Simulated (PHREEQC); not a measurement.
Na3PO4 is added in steps, without added water, to 1 kg of water holding 34 mmol/kgw HF, 0.13 mmol/kgw (NH4)2SiF6 and 0.089 mmol/kgw HCl, at 25 °C. Oxygen alone is held at its pressure in air (log pO2 = -0.68). The system is closed to CO2. The run lets Chalcedony, Halite precipitate or redissolve, and no other solid.

Base run: PHREEQC, ion-association model, wateq4f.dat. Each further column changes one thing. The table gives pH.

```csv
Na3PO4 added (mol),base,HF replaced by KHF2 at the same molality,diluted 100-fold with water,HF from 0.034 to 0.0068 mol/kgw,no solid may form
0,2.36,3.17,3.60,2.73,2.36
0.0052,2.90,3.44,11.50,7.16,2.90
0.0117,3.51,3.89,11.74,11.22,3.51
0.0169,4.98,?,11.82,11.50,4.98
0.0234,6.92,?,11.89,?,6.92
0.0286,7.43,?,11.92,11.73,7.43
0.0351,9.65,9.62,11.96,11.79,9.65
0.0403,10.84,10.82,?,11.83,10.84
0.0468,11.15,?,12.01,?,11.15
0.052,11.28,11.26,12.02,11.89,11.28
```

Q: Complete the blanks.

A: 
- 0.0169, HF replaced by KHF2 at the same molality: 5.19
- 0.0234, HF replaced by KHF2 at the same molality: 6.88
- 0.0234, HF from 0.034 to 0.0068 mol/kgw: 11.66
- 0.0286, HF replaced by KHF2 at the same molality: 7.39
- 0.0403, diluted 100-fold with water: 11.98
- 0.0468, HF replaced by KHF2 at the same molality: 11.13
- 0.0468, HF from 0.034 to 0.0068 mol/kgw: 11.87

wateq4f.dat counts part of the HF as a dimer, H2F2, which phreeqc.dat doesn't know; its constant is uncertain. H3PO4, which wateq4f.dat lacks, is added to it with the constant of phreeqc.dat. SiF6-2 is the database's only silicon fluoride.
